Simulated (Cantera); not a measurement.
Charge: 1 mol SF₆, 0.066 mol SO₂, equilibrated at 977 °C and 7.50 Torr.

Method: chemical equilibrium by Gibbs-energy minimisation in Cantera with the NASA 1993 tables (ideal gas, pure condensed phases). Candidate condensed phases: S; 25 gas species. The tables' values for SOF₂, SF₅, SF₃ are old estimates; treat these amounts as uncertain. Kinetics and transport are ignored.

Base state: SF₆ 0.846, SF₄ 0.0664, SO₂F₂ 0.0572, F 0.0235, SOF₂ 0.00595, SF₅ 0.000275, O₂ 0.000219, SF₃ 8.90e-5 (mole fractions); condensed: gas only.

### Question
What changes in the equilibrium state with this change: SO₂ from 0.066 to 0.0041 mol?

### Answer
```csv
species,before,after
SF₆,0.846,0.931
F,0.0235,0.0410
SF₄,0.0664,0.0240
SO₂F₂,0.0572,0.00355
SO₂,1.23e-5,2.52e-7
SOF₂,0.00595,0.000511
SF₃,8.90e-5,1.85e-5
F₂,1.07e-5,3.26e-5
```
